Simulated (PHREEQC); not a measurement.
Part of a PHREEQC output (ion-association model, phreeqc.dat) (species under 1e-09 mol/kgw left out):

```
Initial solution 1.

-----------------------------Solution composition------------------------------

	Elements           Molality       Moles

	K                 6.390e-03   6.390e-03
	N(5)              3.000e-04   3.000e-04
	P                 6.390e-03   6.390e-03

----------------------------Description of solution----------------------------

                                       pH  =   3.803      Charge balance
                                       pe  =   4.000
    Specific Conductance (µS/cm,  25°C)  = 707
                        Density (g/cm³)  =   0.99765
                               Volume (L)  =   1.00325
                        Activity of water  =   1.000
                 Ionic strength (mol/kgw)  =   6.563e-03
                       Mass of water (kg)  =   1.000e+00
                 Total alkalinity (eq/kg)  =  -3.000e-04
                       Temperature (°C)  =  25.00
                  Electrical balance (eq)  =   9.173e-12
 Percent error, 100*(Cat-|An|)/(Cat+|An|)  =   0.00
                               Iterations  =  10
                                  Total H  = 1.110255e+02
                                  Total O  = 5.553268e+01

----------------------------Distribution of species----------------------------

                                               Log       Log       Log    mole V
   Species          Molality    Activity  Molality  Activity     Gamma  cm³/mol

   H+              1.700e-04   1.574e-04    -3.770    -3.803    -0.033      0.00
   H2O             5.551e+01   9.998e-01     1.744    -0.000     0.000     18.07
K             6.390e-03
   K+              6.390e-03   5.859e-03    -2.195    -2.232    -0.038      9.05
   KHPO4-          2.817e-08   2.592e-08    -7.550    -7.586    -0.036     38.16
N(5)          3.000e-04
   NO3-            3.000e-04   2.747e-04    -3.523    -3.561    -0.038     29.54
P             6.390e-03
   H2PO4-          6.254e-03   5.754e-03    -2.204    -2.240    -0.036     33.26
   H3PO4           1.332e-04   1.334e-04    -3.876    -3.875     0.001     47.41
   HPO4-2          3.175e-06   2.269e-06    -5.498    -5.644    -0.146      6.90
   KHPO4-          2.817e-08   2.592e-08    -7.550    -7.586    -0.036     38.16

------------------------------Saturation indices-------------------------------

  Phase               SI** log IAP   log K(298 K,   1 atm)

  H2(g)           -15.65    -18.76   -3.10  H2
  H2O(g)           -1.50     -0.00    1.50  H2O
  O2(g)           -51.98    -54.87   -2.89  O2

**For a gas, SI = log10(fugacity). Fugacity = pressure * phi / 1 atm.
  For ideal gases, phi = 1.
```

What share of the P does its main species hold, and what mean charge does dissolved P carry?

H2PO4- holds 98 % of the P; over all its species the charge per P is -0.98.

This is a speciation only: nothing precipitates in the calculation. Rows of some solids may be left out of the saturation table. The pe isn't typed and stays at its default of 4, so the indices of metals, sulfur and redox gases mean little.
